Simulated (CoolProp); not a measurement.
The fluid at 440.43 K and 1.41 MPa is throttled through a valve to 0.573 MPa with no heat exchange. The same conditions are run with several fluids, on thermodynamics alone (safety and materials aside).

The numbers come from the reference Helmholtz-energy equation of state of each fluid (nitrogen: Span 2000; 1-butene: Lemmon 2005; R410A: Lemmon 2003; trans-2-butene: Lemmon 2005; R1336mzz(Z): McLinden 2020) in CoolProp. Blends and air are pseudo-pure fits.

```json
[
 {"fluid": "nitrogen", "temperature change (K)": "[?]", "final density (kg/m³)": "[?]"},
 {"fluid": "1-butene", "temperature change (K)": "-7.1", "final density (kg/m³)": "9.35"},
 {"fluid": "R410A", "temperature change (K)": "-5.0", "final density (kg/m³)": "11.7"},
 {"fluid": "trans-2-butene", "temperature change (K)": "[?]", "final density (kg/m³)": "9.40"},
 {"fluid": "R1336mzz(Z)", "temperature change (K)": "-10.3", "final density (kg/m³)": "[?]"}
]
```

Task: Fill in the missing entries.

Result: 
- nitrogen, temperature change (K): -0.6
- nitrogen, final density (kg/m³): 4.38
- trans-2-butene, temperature change (K): -7.8
- R1336mzz(Z), final density (kg/m³): 28.7
